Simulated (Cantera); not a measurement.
# Reactions in the system H-Li-O

Cantera with NASA thermochemical tables; ideal gases at 1 bar, condensed phases pure. Values are per mole of reaction as written; species without (g) are pure solids or liquids, kept so even where they would boil at 1 bar.

LiOH = Li + OH(g)

```
T (K)  ΔH° (kJ)  ΔS° (J/K)  ΔG° (kJ)  log10 K  condensed phases
-----  --------  ---------  --------  -------  ----------------
498       527.3      176.6     439.3   -46.08    LiOH(s), Li(l)
648       526.1      174.6     412.9   -33.29    LiOH(s), Li(l)
798       502.4      142.8     388.5   -25.43    LiOH(l), Li(l)
948       498.2      138.0     367.4   -20.25    LiOH(l), Li(l)
1098      494.1      133.9     347.1   -16.51    LiOH(l), Li(l)
```

LiOH = O(g) + H(g) + Li(g)

| T (K) | ΔH° (kJ) | ΔS° (J/K) | ΔG° (kJ) | log10 K | condensed phases |
|---|---|---|---|---|---|
| 498 | 1112.5 | 374.8 | 925.9 | -97.11 | LiOH(s) |
| 648 | 1111.9 | 373.7 | 869.7 | -70.11 | LiOH(s) |
| 798 | 1088.8 | 342.7 | 815.3 | -53.37 | LiOH(l) |
| 948 | 1085.1 | 338.5 | 764.3 | -42.11 | LiOH(l) |
| 1098 | 1081.4 | 334.8 | 713.8 | -33.95 | LiOH(l) |

H2O(g) + 2 Li + O(g) = 2 LiOH

| T (K) | ΔH° (kJ) | ΔS° (J/K) | ΔG° (kJ) | log10 K | condensed phases |
|---|---|---|---|---|---|
| 498 | -982.5 | -333.9 | -816.2 | 85.61 | Li(l), LiOH(s) |
| 648 | -979.9 | -329.3 | -766.5 | 61.78 | Li(l), LiOH(s) |
| 798 | -932.5 | -265.5 | -720.6 | 47.16 | Li(l), LiOH(l) |
| 948 | -924.1 | -255.9 | -681.5 | 37.55 | Li(l), LiOH(l) |
| 1098 | -916.0 | -248.0 | -643.7 | 30.62 | Li(l), LiOH(l) |
